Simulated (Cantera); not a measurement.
Cantera run:

```python
import numpy as np
import cantera as ct

gas_names = """
    C CH CH2 CH3 CH2OH CH3O CH4 CH3OH CN CO CO2 COOH C2 C2H CHCO,ketyl C2H2,acetylene C2H2,vinylidene
    CH2CO,ketene C2H3,vinyl CH3CN CH3CO,acetyl C2H4 C2H4O,ethylen CH3CHO,ethanal CH3COOH (HCOOH)2 C2H5
    C2H6 CH3OCH3 C2H5OH CCN CNC C2N2 C2O C3 C3H3,propargyl C3H4,allene C3H4,propyne C3H4,cyclo-
    C3H5,allyl C3H6,propylene C3H6,cyclo- C3H6O C3H7,n-propyl C3H7,i-propyl C3H8 C3H8O,1propanol
    C3H8O,2propanol C3O2 C4 C4H2 C4H4,1,3-cyclo- C4H6,butadiene C4H6,2-butyne C4H6,cyclo- C4H8,1-butene
    C4H8,cis2-buten C4H8,tr2-butene C4H8,isobutene C4H8,cyclo- (CH3COOH)2 C4H9,n-butyl C4H9,i-butyl
    C4H9,s-butyl C4H9,t-butyl C4H10,isobutane C4H10,n-butane C4N2 C5 C5H6,1,3cyclo- C5H8,cyclo-
    C5H10,1-pentene C5H10,cyclo- C5H11,pentyl C5H11,t-pentyl C5H12,n-pentane C5H12,i-pentane
    CH3C(CH3)2CH3 C6H2 C6H5,phenyl C6H5O,phenoxy C6H6 C6H5OH,phenol C6H10,cyclo- C6H12,1-hexene
    C6H12,cyclo- C6H13,n-hexyl C7H7,benzyl C7H8 C7H8O,cresol C7H14,1-heptene C7H15,n-heptyl
    C7H16,n-heptane C8H8,styrene C8H10,ethylbenz C8H16,1-octene C8H17,n-octyl C8H18,isooctane
    C8H18,n-octane C9H19,n-nonyl C10H8,naphthale C10H21,n-decyl C12H9,o-bipheny C12H10,bipheny H HCN HCO
    HCCN HNC HNCO HNO HNO2 HNO3 HO2 H2 HCHO,formaldehy HCOOH H2O H2O2 N NCO NH NH2 NH3 NH2OH NO NO2 NO3
    N2 N2H2 N2H4 N2O O OH O2 O3 Ti TiO TiO2
""".split()
cond_names = """
    C(gr) C6H6(L) C7H8(L) C8H18(L),n-octa H2O(s) H2O(L) Ti(a) Ti(b) Ti(L) TiC(s) TiC(L) TiN(s) TiN(L)
    TiO(a) TiO(b) TiO(L) TiO2(ru) TiO2(L) Ti2O3(a) Ti2O3(b) Ti2O3(L) Ti3O5(a) Ti3O5(b) Ti3O5(L) Ti4O7(s)
    Ti4O7(L)
""".split()


def load(file, names, dense=False):
    # The tables refer to 1 bar. Condensed volumes are neglected.
    table = {s.name: s for s in ct.Species.list_from_file(file)}
    out = []
    for n in names:
        d = dict(table[n].input_data)
        d["thermo"] = dict(d["thermo"], **{"reference-pressure": 1e5})
        if dense:
            d["equation-of-state"] = {"model": "constant-volume", "density": "1e6 g/cm^3"}
        out.append(ct.Species.from_dict(d))
    return out


gas = ct.Solution(thermo="ideal-gas", species=load("nasa_gas.yaml", gas_names))
cond = {s.name: ct.Solution(thermo="fixed-stoichiometry", species=[s], name=s.name)
        for s in load("nasa_condensed.yaml", cond_names, dense=True)}
atoms = {
    'TiO2': {'Ti': 1, 'O': 2},
    'CH4': {'C': 1, 'H': 4},
    'N2': {'N': 2},
}
top_T = {'C(gr)': 4500}  # K; cautious upper limits of use, not melting points


def equilibrate(T, P, feed):
    n = {}
    for name, mol in feed.items():
        for a, k in atoms[name].items():
            n[a] = n.get(a, 0.0) + k * mol
    gas.TPX = T, P, n
    mass = sum(n.values()) * gas.mean_molecular_weight
    gas.equilibrate("TP")
    valid = [c for c in cond.values() if c.min_temp <= T <= top_T.get(c.name, c.max_temp)]
    mix = ct.Mixture([(gas, mass / gas.mean_molecular_weight)] + [(c, 0.0) for c in valid])
    mix.T, mix.P = T, P
    mix.equilibrate("TP", solver="vcs", rtol=1e-11, max_steps=5000)
    return mix


results = []
feed = {'TiO2': 1, 'CH4': 1.8, 'N2': 0.65}  # mol
T = 2600  # K
P = 890  # Pa
mix = equilibrate(T, P, feed)
results.append((T, P, feed, dict(zip(mix.species_names, mix.species_moles))))
print(gas.report(threshold=0.001))
for i in range(1, mix.n_phases):
    print(f"{mix.phase(i).name:16s} {mix.phase_moles(i):12.5e} mol")
```

It prints:

```
       temperature   2600 K
          pressure   890 Pa
           density   0.00065431 kg/m^3
  mean mol. weight   15.893 kg/kmol
   phase of matter   gas

                          1 kg             1 kmol
                     ---------------   ---------------
          enthalpy        8.9758e+06        1.4265e+08  J
   internal energy        7.6156e+06        1.2103e+08  J
           entropy             16881        2.6829e+05  J/K
    Gibbs function       -3.4915e+07        -5.549e+08  J
 heat capacity c_p            2013.6             32002  J/K
 heat capacity c_v            1490.5             23688  J/K

                      mass frac. Y      mole frac. X     chem. pot. / RT
                     ---------------   ---------------   ---------------
                CO           0.39712           0.22532           -39.953
                 H          0.014896           0.23487           -13.084
                H2          0.042269           0.33322           -26.169
                N2           0.14342          0.081365           -35.088
                Ti           0.30176           0.10019           -10.255
               TiO           0.10036          0.024975           -39.535
     [ +133 minor]        0.00017456        6.3936e-05

C(gr)             0.00000e+00 mol
Ti(L)             0.00000e+00 mol
TiC(s)            0.00000e+00 mol
TiN(s)            0.00000e+00 mol
TiO(L)            0.00000e+00 mol
TiO2(L)           0.00000e+00 mol
Ti2O3(L)          0.00000e+00 mol
Ti3O5(L)          0.00000e+00 mol
Ti4O7(L)          0.00000e+00 mol
```

Equilibrium computed with Cantera from the NASA thermochemical tables; the gas is ideal and each condensed phase is pure.
